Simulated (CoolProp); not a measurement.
A single-stage vapour-compression cycle with R1123: evaporating at 282.15 K (dew point), condensing at 315.15 K (bubble point), superheat 10 K, subcooling 2 K, compressor efficiency 0.75, no pressure losses. Each further row changes one setting.

The numbers come from the reference Helmholtz-energy equation of state, Akasaka 2020 in CoolProp.

```tsv
case	cooling COP	pressure ratio	discharge temperature (K)	refrigerating effect (kJ/kg)	volumetric capacity (kJ/m³)
as stated	(withheld)	2.26	338.5	119	7000
evaporating temperature 287.15 K	5.64	(withheld)	336.4	(withheld)	(withheld)
condensing temperature 310.15 K	5.75	2.02	331.6	129	7550
subcooling 7 K	4.97	2.26	338.5	129	7590
superheat 20 K	4.65	2.26	348.3	(withheld)	(withheld)
compressor efficiency 0.65	(withheld)	2.26	341.6	119	7000
```

**Question.** What belongs in the gaps?

**Answer.** 
- as stated, cooling COP: 4.59
- evaporating temperature 287.15 K, pressure ratio: 1.98
- evaporating temperature 287.15 K, refrigerating effect (kJ/kg): 121
- evaporating temperature 287.15 K, volumetric capacity (kJ/m³): 8190
- superheat 20 K, refrigerating effect (kJ/kg): 130
- superheat 20 K, volumetric capacity (kJ/m³): 7140
- compressor efficiency 0.65, cooling COP: 3.98
